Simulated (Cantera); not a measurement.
Premixed flame

A freely propagating, adiabatic, planar premixed flame of 13.7 % CH₄, 21.1 % O₂, 65.3 % N₂, unburnt at 400 K and 6.51 atm; mixture-averaged transport, grid criteria slope 0.08 and curve 0.16, no radiation.

Model: GRI-Mech 3.0 (53 species, 325 reactions), integrated in Cantera. Burning velocities carry a grid error of a few per cent, more on coarse grids.

| z (mm) | T (K) | u (m/s) | x CH₄ | x O₂ | x C₂H₄ | x CH₂CO | x O | x H₂O₂ |
|---|---|---|---|---|---|---|---|---|
| -0.347 | 400 | 0.287 | 0.136 | 0.210 | 5.77e-8 | <1e-8 | <1e-8 | 3.59e-8 |
| -0.231 | 405 | 0.291 | 0.135 | 0.209 | 1.15e-6 | 8.79e-8 | <1e-8 | 4.91e-7 |
| -0.173 | 428 | 0.309 | 0.133 | 0.207 | 9.63e-6 | 9.44e-7 | <1e-8 | 2.91e-6 |
| -0.116 | 579 | 0.424 | 0.122 | 0.194 | 0.000116 | 1.60e-5 | <1e-8 | 2.01e-5 |
| -0.0578 | 1158 | 0.868 | 0.0788 | 0.138 | 0.000935 | 0.000179 | 1.51e-6 | 5.66e-5 |
| -0.0289 | 1618 | 1.23 | 0.0424 | 0.0853 | 0.00172 | 0.000402 | 2.51e-5 | 1.14e-5 |
| 0 | 2019 | 1.55 | 0.0115 | 0.0333 | 0.000959 | 0.000296 | 0.000111 | 3.72e-6 |
| 0.0289 | 2199 | 1.69 | 0.00176 | 0.00865 | 8.49e-5 | 5.54e-5 | 0.000132 | 8.49e-7 |
| 0.0578 | 2250 | 1.72 | 0.000303 | 0.00213 | 3.90e-6 | 1.07e-5 | 0.000103 | 2.44e-7 |
| 0.116 | 2276 | 1.74 | 2.13e-5 | 0.000255 | 3.48e-8 | 8.90e-7 | 6.16e-5 | 7.34e-8 |
| 0.231 | 2291 | 1.75 | 8.24e-7 | 6.08e-5 | <1e-8 | 3.23e-8 | 2.93e-5 | 3.32e-8 |
| 0.462 | 2301 | 1.75 | 2.94e-8 | 2.58e-5 | <1e-8 | <1e-8 | 1.33e-5 | 1.57e-8 |
| 0.924 | 2304 | 1.76 | <1e-8 | 1.54e-5 | <1e-8 | <1e-8 | 8.24e-6 | <1e-8 |
x: mole fraction of selected species; z is measured from the peak of heat release.

```json
{
  "laminar_burning_velocity": "28.6 cm/s",
  "thermal_thickness": "0.116 mm",
  "peak x(C₂H₄)": "0.00178",
  "peak x(CH₂CO)": "0.000442",
  "peak x(O)": "0.000136",
  "peak x(H₂O₂)": "5.82e-5"
}
```
